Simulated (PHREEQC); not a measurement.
0.075 g of hydrous ferric oxide (600 m²/g; 0.2 weak and 0.005 strong sites per Fe, Dzombak-Morel constants, diffuse double layer) in 1 kg of water with 0.01 mol/kgw of an inert sodium salt and 0.019 mmol/kgw NaAsO2, at 25 °C; the pH is set by adding NaOH or the inert anion's acid. No oxygen is let in. No CO2 enters from the air. Precipitation was switched off in this run.

Equilibrium calculation in PHREEQC: ion-association model, wateq4f.dat.

```json
[
 {"pH": "3", "As sorbed (%)": "81.0", "surface charge σ (C/m²)": "0.301", "surface potential ψ (mV)": "199"},
 {"pH": "3.5", "As sorbed (%)": "[?]", "surface charge σ (C/m²)": "0.256", "surface potential ψ (mV)": "193"},
 {"pH": "4", "As sorbed (%)": "93.6", "surface charge σ (C/m²)": "0.204", "surface potential ψ (mV)": "182"},
 {"pH": "4.5", "As sorbed (%)": "95.2", "surface charge σ (C/m²)": "0.152", "surface potential ψ (mV)": "167"},
 {"pH": "5.5", "As sorbed (%)": "96.4", "surface charge σ (C/m²)": "0.074", "surface potential ψ (mV)": "131"},
 {"pH": "6", "As sorbed (%)": "[?]", "surface charge σ (C/m²)": "0.048", "surface potential ψ (mV)": "109"},
 {"pH": "6.5", "As sorbed (%)": "96.7", "surface charge σ (C/m²)": "0.030", "surface potential ψ (mV)": "85"},
 {"pH": "7", "As sorbed (%)": "96.7", "surface charge σ (C/m²)": "0.017", "surface potential ψ (mV)": "60"},
 {"pH": "7.5", "As sorbed (%)": "96.7", "surface charge σ (C/m²)": "0.008", "surface potential ψ (mV)": "33"},
 {"pH": "8", "As sorbed (%)": "96.5", "surface charge σ (C/m²)": "0.001", "surface potential ψ (mV)": "6"},
 {"pH": "8.5", "As sorbed (%)": "96.0", "surface charge σ (C/m²)": "-0.005", "surface potential ψ (mV)": "-21"},
 {"pH": "9.5", "As sorbed (%)": "89.5", "surface charge σ (C/m²)": "[?]", "surface potential ψ (mV)": "-74"},
 {"pH": "10", "As sorbed (%)": "[?]", "surface charge σ (C/m²)": "-0.040", "surface potential ψ (mV)": "-99"},
 {"pH": "10.5", "As sorbed (%)": "53.0", "surface charge σ (C/m²)": "-0.063", "surface potential ψ (mV)": "[?]"},
 {"pH": "11", "As sorbed (%)": "25.8", "surface charge σ (C/m²)": "-0.098", "surface potential ψ (mV)": "-142"}
]
```

Fill in the missing entries.


- 3.5, As sorbed (%): 89.9
- 6, As sorbed (%): 96.6
- 9.5, surface charge σ (C/m²): -0.024
- 10, As sorbed (%): 76.9
- 10.5, surface potential ψ (mV): -122

The oxide is taken as insoluble; below pH 4 it would dissolve.
